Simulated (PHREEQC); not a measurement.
PHREEQC input (ion-association model, phreeqc.dat):

```
SOLUTION 1
  temp 25
  units mmol/kgw
  pH 7 charge
  B 51.8
  F 19.2
  Cu(2) 2.4
  N(5) 1.7
END
```

Output (species under 1e-08 mol/kgw left out):

```
Initial solution 1.

-----------------------------Solution composition------------------------------

	Elements           Molality       Moles

	B                 5.180e-02   5.180e-02
	Cu(2)             2.400e-03   2.400e-03
	F                 1.920e-02   1.920e-02
	N(5)              1.700e-03   1.700e-03

----------------------------Description of solution----------------------------

                                       pH  =   2.663      Charge balance
                                       pe  =   4.000
    Specific Conductance (µS/cm,  25°C)  = 1140
                        Density (g/cm³)  =   0.99882
                               Volume (L)  =   1.00481
                        Activity of water  =   0.999
                 Ionic strength (mol/kgw)  =   9.546e-03
                       Mass of water (kg)  =   1.000e+00
                 Total alkalinity (eq/kg)  =  -1.610e-02
                       Temperature (°C)  =  25.00
                  Electrical balance (eq)  =   6.057e-13
 Percent error, 100*(Cat-|An|)/(Cat+|An|)  =   0.00
                               Iterations  =   9
                                  Total H  = 1.111592e+02
                                  Total O  = 5.565437e+01

----------------------------Distribution of species----------------------------

                                               Log       Log       Log    mole V
   Species          Molality    Activity  Molality  Activity     Gamma  cm³/mol

   H+              2.374e-03   2.172e-03    -2.625    -2.663    -0.039      0.00
   H2O             5.551e+01   9.990e-01     1.744    -0.000     0.000     18.07
B             5.180e-02
   H3BO3           4.681e-02   4.691e-02    -1.330    -1.329     0.001     39.23
   BF4-            3.251e-03   2.938e-03    -2.488    -2.532    -0.044     (0)
   BF3OH-          8.680e-04   7.845e-04    -3.061    -3.105    -0.044     (0)
   BF2(OH)2-       8.610e-04   7.782e-04    -3.065    -3.109    -0.044     (0)
   BF(OH)3-        8.740e-06   7.899e-06    -5.058    -5.102    -0.044     (0)
   H2BO3-          1.376e-08   1.243e-08    -7.862    -7.905    -0.044     (0)
Cu(2)         2.400e-03
   Cu+2            2.386e-03   1.624e-03    -2.622    -2.789    -0.167    -26.41
   CuF+            1.383e-05   1.250e-05    -4.859    -4.903    -0.044     (0)
F             1.920e-02
   BF4-            3.251e-03   2.938e-03    -2.488    -2.532    -0.044     (0)
   HF              1.374e-03   1.377e-03    -2.862    -2.861     0.001     12.50
   BF3OH-          8.680e-04   7.845e-04    -3.061    -3.105    -0.044     (0)
   BF2(OH)2-       8.610e-04   7.782e-04    -3.065    -3.109    -0.044     (0)
   F-              4.689e-04   4.229e-04    -3.329    -3.374    -0.045     -1.25
   CuF+            1.383e-05   1.250e-05    -4.859    -4.903    -0.044     (0)
   BF(OH)3-        8.740e-06   7.899e-06    -5.058    -5.102    -0.044     (0)
   HF2-            2.473e-06   2.235e-06    -5.607    -5.651    -0.044     22.12
N(5)          1.700e-03
   NO3-            1.700e-03   1.531e-03    -2.770    -2.815    -0.045     29.55

------------------------------Saturation indices-------------------------------

  Phase               SI** log IAP   log K(298 K,   1 atm)

  H2(g)           -13.38    -16.48   -3.10  H2
  H2O(g)           -1.50     -0.00    1.50  H2O
  O2(g)           -56.54    -59.43   -2.89  O2

**For a gas, SI = log10(fugacity). Fugacity = pressure * phi / 1 atm.
  For ideal gases, phi = 1.
```

Precipitation was switched off in this run. Complexes and solids missing from the database can't appear. Real BF4- forms and hydrolyses slowly; the run takes it at equilibrium. Rows of some solids may be left out of the saturation table. The pe isn't typed and stays at its default of 4, so the indices of metals, sulfur and redox gases mean little. The printed conductance leaves out ions that have no diffusion coefficient in the database.
